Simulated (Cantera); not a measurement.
Cantera with NASA thermochemical tables; ideal gases at 1 bar, condensed phases pure. Values are per mole of reaction as written; species without (g) are pure solids or liquids, kept so even where they would boil at 1 bar.

Q: Between 1800 and 2200 K, where is each reaction favourable under standard conditions?
- 3 Ba + 2 NO2(g) → 3 BaO + N2O(g)

A: 
- 3 Ba + 2 NO2(g) → 3 BaO + N2O(g): ΔG° is -1222 kJ at 1800 K and -1130 kJ at 2200 K; it stays negative (K > 1). ΔH° is -1632 kJ and ΔS° -228 J/K at 2200 K.
